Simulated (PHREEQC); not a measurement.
A solution holds 2.4 mmol/kgw HF, 33 mmol/kgw (NH4)2SiF6 and 0.15 mmol/kgw H3AsO4, at 25 °C. Closed to the air; pH follows from the charge balance.

All values are PHREEQC results (ion-association model, wateq4f.dat), not measurements.

Problem. Give the saturation index SI = log(IAP/K) of Chalcedony (SiO2), SiO2(a) (SiO2), Quartz (SiO2), before anything precipitates. Which could form?

Solution. Chalcedony +0.13; SiO2(a) -0.71; Quartz +0.56. Supersaturated: Chalcedony, Quartz. (pH 2.94.)

SiF6-2 is the database's only silicon fluoride.

A positive SI says that a solid can form, not how fast.
